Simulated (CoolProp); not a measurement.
A single-stage vapour-compression cycle with the fluid: evaporating at 293.15 K (dew point), condensing at 363.15 K (bubble point), superheat 5 K, subcooling 8 K, compressor efficiency 0.9, no pressure losses. The same conditions are run with several fluids, on thermodynamics alone (safety and materials aside).

The numbers come from the reference Helmholtz-energy equation of state of each fluid (isopentane: Lemmon 2006; n-pentane: Thol 2019; R1224YDZ: Akasaka 2023; ammonia: Gao 2020; neopentane: Lemmon 2006; acetone: Lemmon 2006) in CoolProp.

Rank isopentane, n-pentane, R1224YDZ, ammonia, neopentane, acetone by cooling COP, highest first.

acetone (3.19), n-pentane (2.82), ammonia (2.79), isopentane (2.75), R1224YDZ (2.67), neopentane (2.51)

```tsv
fluid	pressure ratio	discharge temperature (K)	refrigerating effect (kJ/kg)	volumetric capacity (kJ/m³)
isopentane	7.55	363.2	207	479
n-pentane	8.32	363.1	227	384
R1224YDZ	7.55	363.1	95.7	744
ammonia	5.97	457.1	884	5770
neopentane	6.27	363.1	162	726
acetone	11.6	395.1	408	241
```

The compression ends wet for: isopentane; n-pentane; R1224YDZ; neopentane.
